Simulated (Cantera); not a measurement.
Input (Python, Cantera) and output of one run.

```python
import numpy as np
import cantera as ct

gas_names = """
    C CN CO CO2 C2 CCN CNC C2N2 C2O C3 C3O2 C4 C4N2 C5 N NCO NO NO2 NO3 N2 N2O O O2 O3 Si SiC SiC2 SiN
    SiO SiO2 Si2 Si2C Si2N Si3
""".split()
cond_names = """
    C(gr) Si(cr) Si(L) SiC(b) SiO2(Lqz) SiO2(hqz) SiO2(L) Si2N2O(s) Si3N4(a)
""".split()


# ... load() reads the species with a 1 bar reference pressure and builds the phases ...
atoms = {
    'SiC': {'Si': 1, 'C': 1},
    'CO2': {'C': 1, 'O': 2},
    'N2': {'N': 2},
}
top_T = {'C(gr)': 4500, 'SiC(b)': 3050, 'Si2N2O(s)': 2100, 'Si3N4(a)': 2400}  # K; cautious upper limits of use, not melting points


# ... equilibrate(T, P, feed) seeds the gas with the atoms and calls Mixture.equilibrate('TP', solver="vcs", rtol=1e-11, max_steps=5000) ...
results = []
feed = {'SiC': 1, 'CO2': 0.045, 'N2': 10}  # mol
P = 101325  # Pa
for T in [950, 1050, 1150, 1250, 1350, 1450, 1550, 1650, 1750]:
    mix = equilibrate(T, P, feed)
    results.append((T, P, feed, dict(zip(mix.species_names, mix.species_moles))))

top = {s: max(r[3][s] / sum(r[3][g] for g in gas_names) for r in results) for s in gas_names}
cols = sorted((s for s in top if top[s] > 0.001), key=lambda s: -top[s])[:9]
seen = [c for c in cond_names if any(r[3].get(c, 0) > 1e-12 for r in results)]
print("log10 of partial pressures in bar; condensed amounts in mol")
print(f"{'T/K':>10s}" + "".join(f"{s[:9]:>10s}" for s in cols + seen))
for T, P, feed, n in results:
    ng = sum(n[g] for g in gas_names)
    print(f"{T:10.4g}" + "".join(f"{np.log10(max(n[s] / ng * P / 1e5, 1e-99)):10.3f}" for s in cols)
          + "".join(f"{n.get(c, 0):10.4g}" for c in seen))
```

Output:

```
log10 of partial pressures in bar; condensed amounts in mol
       T/K        N2        CO     C(gr)    SiC(b) Si2N2O(s)  Si3N4(a)
       950     0.006   -10.696     1.045         0      0.09    0.2733
      1050     0.006    -8.959     1.045         0      0.09    0.2733
      1150     0.006    -7.530     1.045         0      0.09    0.2733
      1250     0.006    -6.333     1.045         0      0.09    0.2733
      1350     0.006    -5.316     1.045         0   0.08996    0.2734
      1450     0.006    -4.442     1.045         0   0.08967    0.2736
      1550     0.006    -3.682     1.043         0   0.08808    0.2746
      1650     0.005    -3.017     1.036         0   0.08109    0.2793
      1750     0.003    -2.220   0.04567    0.9396   0.03003         0
```

These are equilibrium values from Cantera (NASA tables, ideal gas, pure condensed phases), not measurements of a reactor. N2 is the only nitrogen source here; it is nearly inert below about 1500 K, so the nitride shown seldom forms there in practice. Mutual solubility and eutectic melting of coexisting phases are not modelled.
